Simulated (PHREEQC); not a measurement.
Solution (20 °C): 2.3 mmol/kgw SrCl2, 0.3 mmol/kgw CO2 and 1.5 mmol/kgw MgSO4. Closed to the air; pH follows from the charge balance.

Computed with PHREEQC (ion-association model, wateq4f.dat).

Problem. The ionic strength comes out as 0.0116 mol/kgw. What activity coefficients do Mg+2, HCO3-, Sr+2, Cl-, H+ get?

Solution. Mg+2 0.66, HCO3- 0.90, Sr+2 0.66, Cl- 0.90, H+ 0.91.

Precipitation was switched off in this run. Examples of supersaturated solids here: Celestite. Others may be too.
